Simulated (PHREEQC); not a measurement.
Part of a PHREEQC output (ion-association model, phreeqc.dat) (species under 1e-09 mol/kgw left out):

```
Initial solution 1.

-----------------------------Solution composition------------------------------

	Elements           Molality       Moles

	B                 1.400e-02   1.400e-02
	K                 3.000e-02   3.000e-02
	P                 1.500e-02   1.500e-02

----------------------------Description of solution----------------------------

                                       pH  =   7.831      Charge balance
                                       pe  =   4.000
    Specific Conductance (µS/cm,  75°C)  = 6994
                        Density (g/cm³)  =   0.97733
                               Volume (L)  =   1.02675
                        Activity of water  =   0.999
                 Ionic strength (mol/kgw)  =   4.297e-02
                       Mass of water (kg)  =   1.000e+00
                 Total alkalinity (eq/kg)  =   1.500e-02
                       Temperature (°C)  =  75.00
                  Electrical balance (eq)  =   1.989e-11
 Percent error, 100*(Cat-|An|)/(Cat+|An|)  =   0.00
                               Iterations  =   7
                                  Total H  = 1.110695e+02
                                  Total O  = 5.560823e+01

----------------------------Distribution of species----------------------------

                                               Log       Log       Log    mole V
   Species          Molality    Activity  Molality  Activity     Gamma  cm³/mol

   OH-             1.726e-05   1.390e-05    -4.763    -4.857    -0.094     -4.12
   H+              1.740e-08   1.475e-08    -7.759    -7.831    -0.072      0.00
   H2O             5.551e+01   9.990e-01     1.744    -0.000     0.000     18.48
B             1.400e-02
   H3BO3           1.266e-02   1.279e-02    -1.898    -1.893     0.004     41.59
   H2BO3-          1.340e-03   1.090e-03    -2.873    -2.963    -0.090     (0)
K             3.000e-02
   K+              2.966e-02   2.392e-02    -1.528    -1.621    -0.093     10.10
   KHPO4-          3.394e-04   2.791e-04    -3.469    -3.554    -0.085     35.86
P             1.500e-02
   HPO4-2          1.330e-02   5.983e-03    -1.876    -2.223    -0.347      4.33
   H2PO4-          1.360e-03   1.118e-03    -2.867    -2.951    -0.085     31.91
   KHPO4-          3.394e-04   2.791e-04    -3.469    -3.554    -0.085     35.86
   PO4-3           2.863e-06   4.303e-07    -5.543    -6.366    -0.823    -27.70
   H3PO4           4.006e-09   4.046e-09    -8.397    -8.393     0.004     48.99

------------------------------Saturation indices-------------------------------

  Phase               SI** log IAP   log K(348 K,   1 atm)

  H2(g)           -23.86    -27.00   -3.13  H2
  H2O(g)           -0.42     -0.00    0.42  H2O
  O2(g)           -21.47    -24.57   -3.10  O2

**For a gas, SI = log10(fugacity). Fugacity = pressure * phi / 1 atm.
  For ideal gases, phi = 1.
```

### Question
What share of the P does its main species hold, and what mean charge does dissolved P carry?

### Answer
HPO4-2 holds 89 % of the P; over all its species the charge per P is -1.89.

This is a speciation only: nothing precipitates in the calculation. Complexes and solids missing from the database can't appear. Away from 25 °C the constants follow the database's enthalpies or fits; those with neither stay at their 25 °C values. Rows of some solids may be left out of the saturation table. The pe isn't typed and stays at its default of 4, so the indices of metals, sulfur and redox gases mean little. The printed conductance leaves out ions that have no diffusion coefficient in the database. Solids whose constants lack an enthalpy keep their 25 °C log K in the table.
